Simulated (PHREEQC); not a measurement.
PHREEQC input (ion-association model, wateq4f.dat):

```
SOLUTION_SPECIES
  PO4-3 + 3H+ = H3PO4  # constants of phreeqc.dat
    -log_k 21.721
    -delta_h -10.1 kJ
SOLUTION 1
  temp 25
  units mmol/kgw
  pH 7 charge
  P 15
  Na 0.23
END
```

Output (species under 1e-10 mol/kgw left out):

```
Initial solution 1.

-----------------------------Solution composition------------------------------

	Elements           Molality       Moles

	Na                2.300e-04   2.300e-04
	P                 1.500e-02   1.500e-02

----------------------------Description of solution----------------------------

                                       pH  =   2.159      Charge balance
                                       pe  =   4.000
                        Activity of water  =   1.000
                 Ionic strength (mol/kgw)  =   7.762e-03
                       Mass of water (kg)  =   1.000e+00
                 Total alkalinity (eq/kg)  =  -1.477e-02
                       Temperature (°C)  =  25.00
                  Electrical balance (eq)  =  -1.089e-13
 Percent error, 100*(Cat-|An|)/(Cat+|An|)  =  -0.00
                               Iterations  =  10
                                  Total H  = 1.110572e+02
                                  Total O  = 5.556622e+01

----------------------------Distribution of species----------------------------

                                               Log       Log       Log    mole V
   Species          Molality    Activity  Molality  Activity     Gamma  cm³/mol

   H+              7.532e-03   6.939e-03    -2.123    -2.159    -0.036      0.00
   H2O             5.551e+01   9.996e-01     1.744    -0.000     0.000     18.07
Na            2.300e-04
   Na+             2.300e-04   2.099e-04    -3.638    -3.678    -0.040     (0)
P             1.500e-02
   H2PO4-          7.762e-03   7.098e-03    -2.110    -2.149    -0.039     (0)
   H3PO4           7.238e-03   7.251e-03    -2.140    -2.140     0.001     (0)
   HPO4-2          9.117e-08   6.351e-08    -7.040    -7.197    -0.157     (0)

------------------------------Saturation indices-------------------------------

  Phase               SI** log IAP   log K(298 K,   1 atm)

  H2(g)           -12.32    -15.47   -3.15  H2
  H2O(g)           -1.51     -0.00    1.51  H2O
  O2(g)           -58.55    -61.45   -2.89  O2

**For a gas, SI = log10(fugacity). Fugacity = pressure * phi / 1 atm.
  For ideal gases, phi = 1.
```

Precipitation was switched off in this run. Species that the database lacks are ignored. H3PO4, which wateq4f.dat lacks, is added to it with the constant of phreeqc.dat. Rows of some solids may be left out of the saturation table. The pe isn't typed and stays at its default of 4, so the indices of metals, sulfur and redox gases mean little.
